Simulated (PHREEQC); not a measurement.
## Acid mine or pickling water: speciation

Model water analysis in mg/kgw, 50 °C, pH 4.13, pe 10.5: Na 33.8; K 7.4; Ca 325; Mg 20; Cl 190; S(6) as SO4 675; Li 2.77; Mn(2) 3.61; Sr 27.6.

Valence states are taken as typed.

Computed with PHREEQC (ion-association model, wateq4f.dat).

This is a speciation only: nothing precipitates in the calculation.

### Question
Estimate the ionic strength, charge-balance error.

### Answer
ionic strength 0.0269 mol/kgw; charge-balance error 4.5 %.

### Question
In which forms is Sr present?

### Answer
Sr+2 75 %, SrSO4 25 % of the Sr.

The solution is supersaturated, for example in Celestite, so a real one may precipitate; this is no full list. Constants without temperature data keep their 25 °C values here.
